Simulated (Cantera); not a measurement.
Input: 1 mol TiCl₄, 4.9 mol NH₃, at 1150 K and 5.10 mbar.

Equilibrium computed with Cantera from the NASA thermochemical tables; the gas is ideal and each condensed phase is pure. Candidate condensed phases: NH₄Cl, Ti, TiCl₂, TiCl₃, TiCl₄, TiN; 17 gas species. TiN: taken at fixed stoichiometry. The numbers say what is thermodynamically allowed, not how fast it happens.

Base state: H₂ 0.482, HCl 0.339, N₂ 0.175, TiCl₄ 0.00301, TiCl₃ 0.00129 (mole fractions); condensed: TiN(s).

What changes in the equilibrium state with this change: temperature from 1150 K to 1823 K?


```tsv
species	before	after
H₂	0.482	0.498
HCl	0.339	0.293
N₂	0.175	0.182
TiCl₃	0.00129	0.0149
TiCl₂	1.62e-7	0.00553
TiCl	<1e-9	2.15e-5
H	7.25e-7	0.00428
Cl	4.49e-7	0.00192
TiCl₄	0.00301	0.000236
TiN(s), mol	0.951	0.764
```
The tables' values for TiCl₂ are old estimates; treat these amounts as uncertain.

What changes in the equilibrium state with this change: temperature from 1150 K to 1623.15 K?


```csv
species,before,after
H₂,0.482,0.491
HCl,0.339,0.318
N₂,0.175,0.178
TiCl₃,0.00129,0.0107
TiCl₂,1.62e-7,0.000707
H,7.25e-7,0.000679
Cl,4.49e-7,0.000346
"TiN(s), mol",0.951,0.865
```
The tables' values for TiCl₂ are old estimates; treat these amounts as uncertain.
